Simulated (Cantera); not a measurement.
An adiabatic, constant-pressure homogeneous reactor starts with CH4 : CO : O2 : N2 : H2O = 1 : 0.63 : 4.37 : 16.4 : 2.7 (molar parts), equivalence ratio 0.53, at 1498 K and 8.00 bar.

Detailed kinetics in Cantera: GRI-Mech 3.0 (53 species, 325 reactions).

x: mole fraction; the columns are a selection and need not sum to one.

```json
[
 {"t (s)": "1.00e-6", "T (K)": "1498", "x CH4": "0.0398", "x CO": "0.0251", "x O2": "0.174", "x HO2": "2.51e-7", "x CH2CO": "1.37e-12", "x H2O2": "3.84e-9", "x C2H4": "1.44e-12"},
 {"t (s)": "5.99e-6", "T (K)": "1498", "x CH4": "0.0398", "x CO": "0.0251", "x O2": "0.174", "x HO2": "1.11e-6", "x CH2CO": "6.99e-11", "x H2O2": "3.49e-8", "x C2H4": "8.99e-10"},
 {"t (s)": "3.59e-5", "T (K)": "1498", "x CH4": "0.0397", "x CO": "0.0251", "x O2": "0.174", "x HO2": "?", "x CH2CO": "?", "x H2O2": "?", "x C2H4": "?"},
 {"t (s)": "0.000215", "T (K)": "2296", "x CH4": "<1e-12", "x CO": "0.0125", "x O2": "0.0854", "x HO2": "2.62e-5", "x CH2CO": "<1e-12", "x H2O2": "1.10e-6", "x C2H4": "<1e-12"},
 {"t (s)": "0.00129", "T (K)": "2419", "x CH4": "<1e-12", "x CO": "0.00188", "x O2": "0.0812", "x HO2": "1.29e-5", "x CH2CO": "<1e-12", "x H2O2": "8.75e-7", "x C2H4": "<1e-12"},
 {"t (s)": "0.00774", "T (K)": "2411", "x CH4": "<1e-12", "x CO": "0.00182", "x O2": "0.0789", "x HO2": "1.23e-5", "x CH2CO": "<1e-12", "x H2O2": "8.47e-7", "x C2H4": "<1e-12"},
 {"t (s)": "0.0464", "T (K)": "2402", "x CH4": "<1e-12", "x CO": "0.00176", "x O2": "0.0766", "x HO2": "1.18e-5", "x CH2CO": "<1e-12", "x H2O2": "8.19e-7", "x C2H4": "<1e-12"},
 {"t (s)": "0.278", "T (K)": "2402", "x CH4": "<1e-12", "x CO": "0.00176", "x O2": "0.0766", "x HO2": "1.18e-5", "x CH2CO": "<1e-12", "x H2O2": "8.18e-7", "x C2H4": "<1e-12"},
 {"t (s)": "1.67", "T (K)": "2402", "x CH4": "<1e-12", "x CO": "0.00176", "x O2": "0.0766", "x HO2": "1.18e-5", "x CH2CO": "<1e-12", "x H2O2": "8.18e-7", "x C2H4": "<1e-12"},
 {"t (s)": "10.0", "T (K)": "2402", "x CH4": "<1e-12", "x CO": "0.00176", "x O2": "0.0766", "x HO2": "1.18e-5", "x CH2CO": "<1e-12", "x H2O2": "8.18e-7", "x C2H4": "<1e-12"}
]
```

### Question
Fill in the missing entries.

### Answer

- 3.59e-5, x HO2: 3.65e-6
- 3.59e-5, x CH2CO: 6.59e-9
- 3.59e-5, x H2O2: 1.29e-7
- 3.59e-5, x C2H4: 7.79e-7
